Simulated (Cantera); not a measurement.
A freely propagating, adiabatic, planar premixed flame of CH₄ : C₂H₆ : O₂ : N₂ = 1 : 0.14 : 2.71 : 10.2 (molar parts), equivalence ratio 0.92, unburnt at 348 K and 1.70 bar; mixture-averaged transport, grid criteria slope 0.08 and curve 0.16, no radiation.

Computed with Cantera and GRI-Mech 3.0 (53 species, 325 reactions). Burning velocities carry a grid error of a few per cent, more on coarse grids.

What does this change do: inlet temperature 348 to 400 K?


| quantity | before | after |
|---|---|---|
| laminar burning velocity | 38.7 cm/s | 49.4 cm/s |
| thermal thickness | 0.287 mm | 0.269 mm |
| peak x(H₂O₂) | 5.61e-5 | 5.10e-5 |
| peak x(CH₂O) | 0.00126 | 0.00128 |
